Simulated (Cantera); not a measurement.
Feed: 1 mol Ti(NMe₂)₄, 4.7 mol NH₃, 5.8 mol H₂, held at 2075 K and 20.0 Pa.

These are equilibrium values from Cantera (NASA tables, ideal gas, pure condensed phases), not measurements of a reactor. Candidate condensed phases: C, C₆H₆, C₇H₈, C₈H₁₈, Ti, TiC, TiN; 93 gas species. The feed counts by its element totals alone. TiC: taken at fixed stoichiometry. The numbers say what is thermodynamically allowed, not how fast it happens.

### Question
What is the equilibrium state?

### Answer
```
Item                                  Value
--------------------------------  ---------
x(H₂)                                 0.701
x(H)                                  0.158
x(N₂)                                 0.134
x(HCN)                              0.00601
x(C₂H₂ (acetylene))                0.000870
x(HNC)                             0.000389
x(CN)                               3.75e-5
x(Ti)                               1.54e-5
x(C₂H)                              4.68e-6
n(C(graphite))                     6.74 mol
n(TiC(s))                         1.000 mol
gas amount                        31.70 mol
log10 activity of Ti(l) (absent)      -3.92
```
